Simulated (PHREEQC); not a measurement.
0.19 g of hydrous ferric oxide (600 m²/g; 0.2 weak and 0.005 strong sites per Fe, Dzombak-Morel constants, diffuse double layer) in 1 kg of water with 0.01 mol/kgw of an inert sodium salt and 1.5e-05 mol/kgw CuSO4, at 25 °C; the pH is set by adding NaOH or the inert anion's acid. O2 is buffered at 0.21 atm. The system is closed to CO2. No solid was allowed to form.

Base run: PHREEQC, ion-association model, wateq4f.dat. Each further column changes one thing. The table gives Cu sorbed (%).

```tsv
pH	base	no electrostatic term (-no_edl)	background salt from 0.01 to 0.001 mol/kgw	oxide from 0.19 to 0.95 g/kgw	0.00021 mol/kgw NiCl2 added
3	0.0	0.0	0.0	0.1	0.0
3.67	0.5	0.7	0.4	2.5	0.5
4.33	7.2	12.2	5.8	27.3	7.2
5	44.0	63.4	40.1	(withheld)	(withheld)
5.67	88.2	96.5	87.2	98.6	86.2
6.33	99.0	99.8	99.0	99.9	98.0
7	99.8	100.0	99.8	100.0	99.4
7.67	99.9	100.0	99.9	100.0	98.2
8.33	99.9	99.8	99.9	100.0	90.1
9	99.9	98.8	99.9	100.0	61.1
9.67	99.8	86.5	99.9	100.0	33.5
10.33	99.8	(withheld)	99.9	100.0	22.8
11	99.6	3.7	99.8	100.0	18.6
```

### Question
Some entries are withheld; supply them.

### Answer

- 5, oxide from 0.19 to 0.95 g/kgw: 83.2
- 5, 0.00021 mol/kgw NiCl2 added: 43.3
- 10.33, no electrostatic term (-no_edl): 36.8

The database's constant for dissolved Cu(OH)2 is higher than later reviews accept. The oxide is taken as insoluble; below pH 4 it would dissolve. In at least one series the solution becomes supersaturated in solids that the run did not let form, among them Tenorite.
